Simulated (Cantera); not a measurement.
Standard-state values (1 bar) from the NASA 1993 polynomials, evaluated with Cantera. Values are per mole of reaction as written; species without (g) are pure solids or liquids, kept so even where they would boil at 1 bar.

3 Cs(g) + O₃(g) + 3 HCl(g) ⇌ 3 Cl(g) + 3 CsOH

```csv
T (K),ΔH° (kJ),ΔS° (J/K),ΔG° (kJ),log10 K,condensed phases
548,-932.9,-427.3,-698.8,66.60,CsOH(s)
648,-907.8,-384.9,-658.4,53.07,CsOH(l)
748,(withheld),(withheld),(withheld),(withheld),CsOH(l)
848,-886.5,-356.2,-584.5,36.00,CsOH(l)
948,(withheld),(withheld),(withheld),(withheld),CsOH(l)
1048,-866.5,-335.0,-515.4,25.69,CsOH(l)
1148,-856.8,-326.2,-482.4,21.95,CsOH(l)
```

Problem. Fill in the missing entries.

Solution. 
- 748, ΔH° (kJ): -897.0
- 748, ΔS° (J/K): -369.3
- 748, ΔG° (kJ): -620.7
- 748, log10 K: 43.35
- 948, ΔH° (kJ): -876.4
- 948, ΔS° (J/K): -344.9
- 948, ΔG° (kJ): -549.4
- 948, log10 K: 30.27
